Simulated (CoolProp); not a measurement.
R1234yf at 298.15 K and 17.4 MPa is throttled through a valve to 0.799 MPa with no heat exchange. Each further row changes one setting.

Computed with CoolProp (reference Helmholtz-energy equation of state, Lemmon 2022).

| case | temperature change (K) | final phase | final density (kg/m³) |
|---|---|---|---|
| as stated | (withheld) | liquid | (withheld) |
| outlet pressure 0.24 MPa | (withheld) | (withheld) | 47.3 |
| outlet pressure 1.04 MPa | (withheld) | liquid | 1090 |

### Question
Complete the blanks.

### Answer

- as stated, temperature change (K): +2.2
- as stated, final density (kg/m³): 1080
- outlet pressure 0.24 MPa, temperature change (K): -32.8
- outlet pressure 0.24 MPa, final phase: two-phase, vapour fraction 0.278
- outlet pressure 1.04 MPa, temperature change (K): +2.3
